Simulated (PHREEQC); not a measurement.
# Alkaline etch or developer: an equilibrium model

A solution holds 55 mmol/kgw CsOH, 180 mmol/kgw NaAlO2 and 150 mmol/kgw (CH3)4NCl, at 25 °C. Closed to the air; pH follows from the charge balance.

All values are PHREEQC results (ion-association model, wateq4f.dat), not measurements.

Task: Give the saturation index SI = log(IAP/K) of Boehmite (AlOOH), Gibbsite (Al(OH)3), before anything precipitates. Which could form?

Result: Boehmite +0.62; Gibbsite +1.09. Supersaturated: Boehmite, Gibbsite. (pH 12.56.)

(CH3)4N+ isn't in the database: it is added as a free cation with an ion size of 4 Å.
